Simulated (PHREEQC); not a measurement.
PHREEQC input (ion-association model, phreeqc.dat):

```
SOLUTION 1
  temp 20
  units mol/kgw
  pH 7 charge
  Cl 1
  S(6) 0.00099
  Fe(3) 0.0005
  Mn(2) 0.00024
  C(4) 1 CO2(g) -2
END
```

Output:

```
Initial solution 1.

-----------------------------Solution composition------------------------------

	Elements           Molality       Moles

	C(4)              3.110e-04   3.110e-04  Equilibrium with CO2(g)
	Cl                1.000e+00   1.000e+00
	Fe(3)             5.000e-04   5.000e-04
	Mn(2)             2.400e-04   2.400e-04
	S(6)              9.900e-04   9.900e-04

----------------------------Description of solution----------------------------

                                       pH  =   0.128      Charge balance
                                       pe  =   4.000
    Specific Conductance (µS/cm,  20°C)  = 239687
                        Density (g/cm³)  =   1.01570
                               Volume (L)  =   1.02059
                        Activity of water  =   0.966
                 Ionic strength (mol/kgw)  =   1.001e+00
                       Mass of water (kg)  =   1.000e+00
                 Total alkalinity (eq/kg)  =  -1.001e+00
                       Total CO2 (mol/kg)  =   3.110e-04
                       Temperature (°C)  =  20.00
                  Electrical balance (eq)  =   8.657e-14
 Percent error, 100*(Cat-|An|)/(Cat+|An|)  =   0.00
                               Iterations  =  17
                                  Total H  = 1.120124e+02
                                  Total O  = 5.551080e+01

----------------------------Distribution of species----------------------------

                                               Log       Log       Log    mole V
   Species          Molality    Activity  Molality  Activity     Gamma  cm³/mol

   H+              9.991e-01   7.439e-01    -0.000    -0.128    -0.128      0.00
   OH-             1.529e-14   8.889e-15   -13.816   -14.051    -0.236     -2.37
   H2O             5.551e+01   9.660e-01     1.744    -0.015     0.000     18.05
C(4)          3.110e-04
   CO2             3.110e-04   3.916e-04    -3.507    -3.407     0.100     34.19
   (CO2)2          1.887e-09   2.375e-09    -8.724    -8.624     0.100     68.37
   HCO3-           3.214e-10   2.111e-10    -9.493    -9.676    -0.183     27.60
   MnHCO3+         7.487e-13   4.815e-13   -12.126   -12.317    -0.192     (0)
   CO3-2           6.426e-20   1.195e-20   -19.192   -19.923    -0.731     -1.48
   MnCO3           1.929e-20   2.429e-20   -19.715   -19.614     0.100     (0)
Cl            1.000e+00
   Cl-             9.992e-01   6.104e-01    -0.000    -0.214    -0.214     18.76
   FeCl+2          2.449e-04   4.189e-05    -3.611    -4.378    -0.767     (0)
   FeCl2+          2.087e-04   1.342e-04    -3.681    -3.872    -0.192     (0)
   MnCl+           9.896e-05   6.364e-05    -4.005    -4.196    -0.192     -4.13
   MnCl2           1.347e-05   1.696e-05    -4.871    -4.771     0.100     92.48
   FeCl3           6.505e-06   8.191e-06    -5.187    -5.087     0.100     (0)
   MnCl3-          4.433e-06   2.851e-06    -5.353    -5.545    -0.192     46.75
Fe(3)         5.000e-04
   FeCl+2          2.449e-04   4.189e-05    -3.611    -4.378    -0.767     (0)
   FeCl2+          2.087e-04   1.342e-04    -3.681    -3.872    -0.192     (0)
   Fe+3            3.794e-05   2.670e-06    -4.421    -5.574    -1.153     (0)
   FeCl3           6.505e-06   8.191e-06    -5.187    -5.087     0.100     (0)
   FeHSO4+2        1.485e-06   5.854e-07    -5.828    -6.233    -0.404     (0)
   FeSO4+          4.544e-07   2.922e-07    -6.343    -6.534    -0.192     (0)
   FeOH+2          9.699e-08   1.659e-08    -7.013    -7.780    -0.767     (0)
   Fe(SO4)2-       8.836e-11   7.001e-11   -10.054   -10.155    -0.101     (0)
   Fe(OH)2+        8.958e-12   5.883e-12   -11.048   -11.230    -0.183     (0)
   Fe2(OH)2+4      3.787e-13   9.142e-15   -12.422   -14.039    -1.617     (0)
   Fe(OH)3         6.261e-19   7.884e-19   -18.203   -18.103     0.100     (0)
   Fe3(OH)4+5      6.045e-21   1.796e-23   -20.219   -22.746    -2.527     (0)
   Fe(OH)4-        1.159e-27   7.611e-28   -26.936   -27.119    -0.183     (0)
H(0)          6.546e-12
   H2              3.273e-12   4.121e-12   -11.485   -11.385     0.100     28.61
Mn(2)         2.400e-04
   Mn+2            1.231e-04   2.559e-05    -3.910    -4.592    -0.682    -16.07
   MnCl+           9.896e-05   6.364e-05    -4.005    -4.196    -0.192     -4.13
   MnCl2           1.347e-05   1.696e-05    -4.871    -4.771     0.100     92.48
   MnCl3-          4.433e-06   2.851e-06    -5.353    -5.545    -0.192     46.75
   MnSO4           3.665e-08   4.614e-08    -7.436    -7.336     0.100     24.92
   MnHCO3+         7.487e-13   4.815e-13   -12.126   -12.317    -0.192     (0)
   MnOH+           8.775e-16   5.644e-16   -15.057   -15.248    -0.192     (0)
   MnCO3           1.929e-20   2.429e-20   -19.715   -19.614     0.100     (0)
   Mn(OH)3-        1.381e-39   8.881e-40   -38.860   -39.052    -0.192     (0)
O(0)          0.000e+00
   O2              0.000e+00   0.000e+00   -71.381   -71.281     0.100     29.98
S(6)          9.900e-04
   HSO4-           9.164e-04   7.261e-04    -3.038    -3.139    -0.101     40.71
   SO4-2           7.161e-05   1.117e-05    -4.145    -4.952    -0.807     17.29
   FeHSO4+2        1.485e-06   5.854e-07    -5.828    -6.233    -0.404     (0)
   FeSO4+          4.544e-07   2.922e-07    -6.343    -6.534    -0.192     (0)
   MnSO4           3.665e-08   4.614e-08    -7.436    -7.336     0.100     24.92
   Fe(SO4)2-       8.836e-11   7.001e-11   -10.054   -10.155    -0.101     (0)

------------------------------Saturation indices-------------------------------

  Phase               SI** log IAP   log K(293 K,   1 atm)

  CO2(g)           -2.00     -3.41   -1.41  CO2	 Pressure   0.0 atm, phi 1.000
  Fe(OH)3(a)      -10.12     -5.23    4.89  Fe(OH)3
  Goethite         -4.40     -5.22   -0.82  FeOOH
  H2(g)            -8.30    -11.38   -3.09  H2
  H2O(g)           -1.65     -0.02    1.63  H2O
  Hausmannite     -67.10     -4.81   62.29  Mn3O4
  Hematite         -6.80    -10.42   -3.62  Fe2O3
  Manganite       -25.58     -0.24   25.34  MnOOH
  O2(g)           -68.43    -71.28   -2.85  O2
  Pyrochroite     -19.56     -4.36   15.20  Mn(OH)2
  Pyrolusite      -38.32      3.88   42.19  MnO2:H2O
  Rhodochrosite   -13.40    -24.51  -11.11  MnCO3

**For a gas, SI = log10(fugacity). Fugacity = pressure * phi / 1 atm.
  For ideal gases, phi = 1.
```

Precipitation was switched off in this run. The ionic strength is past about 0.7 mol/kgw, beyond the range of this activity model, so the values are rough. Rows of some solids may be left out of the saturation table. The pe isn't typed and stays at its default of 4, so the indices of metals, sulfur and redox gases mean little.
